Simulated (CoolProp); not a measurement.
A single-stage vapour-compression cycle with the fluid: evaporating at 325.15 K (dew point), condensing at 346.15 K (bubble point), superheat 2 K, subcooling 5 K, compressor efficiency 0.75, no pressure losses. The same conditions are run with several fluids, on thermodynamics alone (safety and materials aside).

The numbers come from the reference Helmholtz-energy equation of state of each fluid (R1234ze(Z): Akasaka 2019; dimethyl ether: Wu 2011; R236EA: Rui 2013; n-heptane: Span 2003; R245fa: Akasaka 2015; R113: Marx 1992) in CoolProp.

| fluid | cooling COP | pressure ratio | discharge temperature (K) | refrigerating effect (kJ/kg) | volumetric capacity (kJ/m³) |
|---|---|---|---|---|---|
| R1234ze(Z) | 10.8 | 1.75 | (withheld) | (withheld) | (withheld) |
| dimethyl ether | 10.4 | 1.61 | 355.1 | 317 | 7900 |
| R236EA | 10.6 | 1.75 | 346.2 | (withheld) | 3730 |
| n-heptane | 11.1 | 2.20 | 346.2 | (withheld) | 241 |
| R245fa | 10.8 | 1.80 | (withheld) | 154 | 3080 |
| R113 | 11.1 | 1.87 | 346.3 | 129 | (withheld) |

Problem. Fill in the missing entries.

Solution. 
- R1234ze(Z), discharge temperature (K): 350.5
- R1234ze(Z), refrigerating effect (kJ/kg): 168
- R1234ze(Z), volumetric capacity (kJ/m³): 3330
- R236EA, refrigerating effect (kJ/kg): 121
- n-heptane, refrigerating effect (kJ/kg): 314
- R245fa, discharge temperature (K): 347.5
- R113, volumetric capacity (kJ/m³): 1090

The compression ends wet for: R236EA; n-heptane.
